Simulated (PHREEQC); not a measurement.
PHREEQC input (ion-association model, wateq4f.dat):

```
SOLUTION_SPECIES
  PO4-3 + 3H+ = H3PO4  # constants of phreeqc.dat
    -log_k 21.721
    -delta_h -10.1 kJ
SOLUTION 1
  temp 25
  units mol/kgw
  pH 7 charge
  P 0.0018
  Na 0.0018
  S(6) 0.042
  As(5) 0.0014
  C(4) 1 CO2(g) -1
END
```

Output (species under 1e-10 mol/kgw left out):

```
Initial solution 1.

-----------------------------Solution composition------------------------------

	Elements           Molality       Moles

	As(5)             1.400e-03   1.400e-03
	C(4)              3.352e-03   3.352e-03  Equilibrium with CO2(g)
	Na                1.800e-03   1.800e-03
	P                 1.800e-03   1.800e-03
	S(6)              4.200e-02   4.200e-02

----------------------------Description of solution----------------------------

                                       pH  =   1.347      Charge balance
                                       pe  =   4.000
                        Activity of water  =   0.998
                 Ionic strength (mol/kgw)  =   6.790e-02
                       Mass of water (kg)  =   1.000e+00
                 Total alkalinity (eq/kg)  =  -8.540e-02
                       Total CO2 (mol/kg)  =   3.352e-03
                       Temperature (°C)  =  25.00
                  Electrical balance (eq)  =  -1.308e-15
 Percent error, 100*(Cat-|An|)/(Cat+|An|)  =  -0.00
                               Iterations  =  14
                                  Total H  = 1.111042e+02
                                  Total O  = 5.569372e+01

----------------------------Distribution of species----------------------------

                                               Log       Log       Log    mole V
   Species          Molality    Activity  Molality  Activity     Gamma  cm³/mol

   H+              5.343e-02   4.495e-02    -1.272    -1.347    -0.075      0.00
   H2O             5.551e+01   9.982e-01     1.744    -0.001     0.000     18.07
As(5)         1.400e-03
   H3AsO4          1.227e-03   1.246e-03    -2.911    -2.904     0.007     (0)
   H2AsO4-         1.730e-04   1.390e-04    -3.762    -3.857    -0.095     (0)
   HAsO4-2         5.134e-10   2.139e-10    -9.290    -9.670    -0.380     (0)
C(4)          3.352e-03
   CO2             3.352e-03   3.405e-03    -2.475    -2.468     0.007     (0)
   HCO3-           4.146e-08   3.363e-08    -7.382    -7.473    -0.091     (0)
Na            1.800e-03
   Na+             1.753e-03   1.412e-03    -2.756    -2.850    -0.094     (0)
   NaSO4-          4.680e-05   3.797e-05    -4.330    -4.421    -0.091     (0)
P             1.800e-03
   H3PO4           1.514e-03   1.537e-03    -2.820    -2.813     0.007     (0)
   H2PO4-          2.864e-04   2.323e-04    -3.543    -3.634    -0.091     (0)
   HPO4-2          7.563e-10   3.209e-10    -9.121    -9.494    -0.372     (0)
S(6)          4.200e-02
   HSO4-           2.923e-02   2.344e-02    -1.534    -1.630    -0.096     (0)
   SO4-2           1.272e-02   5.364e-03    -1.896    -2.271    -0.375     (0)
   NaSO4-          4.680e-05   3.797e-05    -4.330    -4.421    -0.091     (0)

------------------------------Saturation indices-------------------------------

  Phase               SI** log IAP   log K(298 K,   1 atm)

  As2O5(cr)       -14.03     -5.81    8.23  As2O5
  CO2(g)           -1.00     -2.47   -1.47  CO2
  H2(g)           -10.69    -13.84   -3.15  H2
  H2O(g)           -1.51     -0.00    1.51  H2O
  Mirabilite       -6.86     -7.98   -1.11  Na2SO4:10H2O
  Nahcolite        -9.78    -10.32   -0.55  NaHCO3
  Natron          -20.85    -22.16   -1.31  Na2CO3:10H2O
  O2(g)           -61.80    -64.69   -2.89  O2
  Thenardite       -7.79     -7.97   -0.18  Na2SO4
  Thermonatrite   -22.28    -22.16    0.12  Na2CO3:H2O
  Trona           -31.68    -32.48   -0.80  NaHCO3:Na2CO3:2H2O

**For a gas, SI = log10(fugacity). Fugacity = pressure * phi / 1 atm.
  For ideal gases, phi = 1.
```

No solid was allowed to form. H3PO4, which wateq4f.dat lacks, is added to it with the constant of phreeqc.dat. Rows of some solids may be left out of the saturation table. The pe isn't typed and stays at its default of 4, so the indices of metals, sulfur and redox gases mean little.
